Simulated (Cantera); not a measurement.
What does this Cantera script print?

```python
import numpy as np
import cantera as ct

gas_names = [...]  # 151 gases of nasa_gas.yaml made of C, H, N, O, Si
cond_names = """
    C(gr) C6H6(L) C7H8(L) C8H18(L),n-octa H2O(s) H2O(L) Si(cr) Si(L) SiC(b) SiO2(Lqz) SiO2(hqz) SiO2(L)
    Si2N2O(s) Si3N4(a)
""".split()


# ... load() reads the species with a 1 bar reference pressure and builds the phases ...
atoms = {
    'SiC': {'Si': 1, 'C': 1},
    'N2O': {'N': 2, 'O': 1},
    'H2': {'H': 2},
}
top_T = {'C(gr)': 4500, 'SiC(b)': 3050, 'Si2N2O(s)': 2100, 'Si3N4(a)': 2400}  # K; cautious upper limits of use, not melting points


# ... equilibrate(T, P, feed) seeds the gas with the atoms and calls Mixture.equilibrate('TP', solver="vcs", rtol=1e-11, max_steps=5000) ...
results = []
P = 340000  # Pa
for T in [1100, 1150, 1200, 1250, 1300, 1350, 1400, 1450, 1500, 1550, 1600]:
    for m in [69, 110, 150, 190, 230, 270, 310, 350, 390, 430, 470, 510, 550]:
        feed = {'SiC': 1, 'N2O': 0.67, 'H2': m}  # mol
        mix = equilibrate(T, P, feed)
        results.append((T, P, feed, dict(zip(mix.species_names, mix.species_moles))))

for T, P, feed, n in results:
    print(f"{T:7g} {feed['H2']:10.4g}  " + (" + ".join(c for c in cond_names if n.get(c, 0) > 1e-12) or "gas only"))
```

It prints:

```
   1100         69  SiO2(hqz) + Si2N2O(s)
   1100        110  SiO2(hqz) + Si2N2O(s)
   1100        150  SiO2(hqz) + Si2N2O(s)
   1100        190  SiO2(hqz) + Si2N2O(s)
   1100        230  SiO2(hqz) + Si2N2O(s)
   1100        270  SiO2(hqz) + Si2N2O(s)
   1100        310  SiO2(hqz) + Si2N2O(s)
   1100        350  SiO2(hqz) + Si2N2O(s)
   1100        390  SiO2(hqz) + Si2N2O(s)
   1100        430  SiO2(hqz) + Si2N2O(s)
   1100        470  SiO2(hqz) + Si2N2O(s)
   1100        510  SiO2(hqz) + Si2N2O(s)
   1100        550  SiO2(hqz) + Si2N2O(s)
   1150         69  SiO2(hqz) + Si2N2O(s)
   1150        110  SiO2(hqz) + Si2N2O(s)
   1150        150  SiO2(hqz) + Si2N2O(s)
   1150        190  SiO2(hqz) + Si2N2O(s)
   1150        230  SiO2(hqz) + Si2N2O(s)
   1150        270  SiO2(hqz) + Si2N2O(s)
   1150        310  SiO2(hqz) + Si2N2O(s)
   1150        350  SiO2(hqz) + Si2N2O(s)
   1150        390  SiO2(hqz) + Si2N2O(s)
   1150        430  SiO2(hqz) + Si2N2O(s)
   1150        470  SiO2(hqz) + Si2N2O(s)
   1150        510  SiO2(hqz) + Si2N2O(s)
   1150        550  SiO2(hqz) + Si2N2O(s)
   1200         69  SiO2(hqz) + Si2N2O(s)
   1200        110  SiO2(hqz) + Si2N2O(s)
   1200        150  SiO2(hqz) + Si2N2O(s)
   1200        190  SiO2(hqz) + Si2N2O(s)
   1200        230  SiO2(hqz) + Si2N2O(s)
   1200        270  SiO2(hqz) + Si2N2O(s)
   1200        310  SiO2(hqz) + Si2N2O(s)
   1200        350  SiO2(hqz) + Si2N2O(s)
   1200        390  SiO2(hqz) + Si2N2O(s)
   1200        430  SiO2(hqz) + Si2N2O(s)
   1200        470  SiO2(hqz) + Si2N2O(s)
   1200        510  SiO2(hqz) + Si2N2O(s)
   1200        550  SiO2(hqz) + Si2N2O(s)
   1250         69  SiO2(hqz) + Si2N2O(s)
   1250        110  SiO2(hqz) + Si2N2O(s)
   1250        150  SiO2(hqz) + Si2N2O(s)
   1250        190  SiO2(hqz) + Si2N2O(s)
   1250        230  SiO2(hqz) + Si2N2O(s)
   1250        270  SiO2(hqz) + Si2N2O(s)
   1250        310  SiO2(hqz) + Si2N2O(s)
   1250        350  SiO2(hqz) + Si2N2O(s)
   1250        390  SiO2(hqz) + Si2N2O(s)
   1250        430  SiO2(hqz) + Si2N2O(s)
   1250        470  SiO2(hqz) + Si2N2O(s)
   1250        510  SiO2(hqz) + Si2N2O(s)
   1250        550  SiO2(hqz) + Si2N2O(s)
   1300         69  SiO2(hqz) + Si2N2O(s)
   1300        110  SiO2(hqz) + Si2N2O(s)
   1300        150  SiO2(hqz) + Si2N2O(s)
   1300        190  SiO2(hqz) + Si2N2O(s)
   1300        230  SiO2(hqz) + Si2N2O(s)
   1300        270  SiO2(hqz) + Si2N2O(s)
   1300        310  SiO2(hqz) + Si2N2O(s)
   1300        350  SiO2(hqz) + Si2N2O(s)
   1300        390  SiO2(hqz) + Si2N2O(s)
   1300        430  SiO2(hqz) + Si2N2O(s)
   1300        470  SiO2(hqz) + Si2N2O(s)
   1300        510  SiO2(hqz) + Si2N2O(s)
   1300        550  SiO2(hqz) + Si2N2O(s)
   1350         69  Si2N2O(s)
   1350        110  Si2N2O(s)
   1350        150  Si2N2O(s)
   1350        190  Si2N2O(s)
   1350        230  Si2N2O(s)
   1350        270  Si2N2O(s)
   1350        310  SiO2(hqz) + Si2N2O(s)
   1350        350  SiO2(hqz) + Si2N2O(s)
   1350        390  SiO2(hqz) + Si2N2O(s)
   1350        430  SiO2(hqz) + Si2N2O(s)
   1350        470  SiO2(hqz) + Si2N2O(s)
   1350        510  SiO2(hqz) + Si2N2O(s)
   1350        550  SiO2(hqz) + Si2N2O(s)
   1400         69  Si2N2O(s)
   1400        110  Si2N2O(s)
   1400        150  Si2N2O(s)
   1400        190  Si2N2O(s)
   1400        230  Si2N2O(s)
   1400        270  Si2N2O(s)
   1400        310  Si2N2O(s)
   1400        350  Si2N2O(s)
   1400        390  Si2N2O(s)
   1400        430  Si2N2O(s)
   1400        470  Si2N2O(s)
   1400        510  Si2N2O(s)
   1400        550  Si2N2O(s)
   1450         69  C(gr) + Si2N2O(s)
   1450        110  Si2N2O(s)
   1450        150  Si2N2O(s)
   1450        190  Si2N2O(s)
   1450        230  Si2N2O(s)
   1450        270  Si2N2O(s)
   1450        310  Si2N2O(s)
   1450        350  Si2N2O(s)
   1450        390  Si2N2O(s)
   1450        430  Si2N2O(s)
   1450        470  Si2N2O(s)
   1450        510  Si2N2O(s)
   1450        550  Si2N2O(s)
   1500         69  C(gr) + Si2N2O(s)
   1500        110  Si2N2O(s)
   1500        150  Si2N2O(s)
   1500        190  Si2N2O(s)
   1500        230  Si2N2O(s)
   1500        270  Si2N2O(s)
   1500        310  Si2N2O(s)
   1500        350  Si2N2O(s)
   1500        390  Si2N2O(s)
   1500        430  Si2N2O(s)
   1500        470  Si2N2O(s)
   1500        510  Si2N2O(s)
   1500        550  Si2N2O(s)
   1550         69  C(gr) + Si2N2O(s)
   1550        110  C(gr) + Si2N2O(s)
   1550        150  Si2N2O(s)
   1550        190  Si2N2O(s)
   1550        230  Si2N2O(s)
   1550        270  Si2N2O(s)
   1550        310  Si2N2O(s)
   1550        350  Si2N2O(s)
   1550        390  Si2N2O(s)
   1550        430  Si2N2O(s)
   1550        470  Si2N2O(s)
   1550        510  Si2N2O(s)
   1550        550  Si2N2O(s)
   1600         69  C(gr) + SiC(b) + Si2N2O(s)
   1600        110  SiC(b) + Si2N2O(s)
   1600        150  SiC(b) + Si2N2O(s)
   1600        190  SiC(b) + Si2N2O(s)
   1600        230  SiC(b) + Si2N2O(s)
   1600        270  SiC(b) + Si2N2O(s)
   1600        310  SiC(b) + Si2N2O(s)
   1600        350  SiC(b) + Si2N2O(s)
   1600        390  SiC(b) + Si2N2O(s)
   1600        430  SiC(b) + Si2N2O(s)
   1600        470  SiC(b) + Si2N2O(s)
   1600        510  SiC(b) + Si2N2O(s)
   1600        550  SiC(b) + Si2N2O(s)
```

Cantera equilibrium calculation (NASA polynomials, part measured and part estimated; ideal gas, pure solids and liquids). Mutual solubility and eutectic melting of coexisting phases are not modelled. The tables hold silica as quartz up to 1696 K and as liquid above; real silica turns to tridymite and cristobalite and melts near 1996 K.
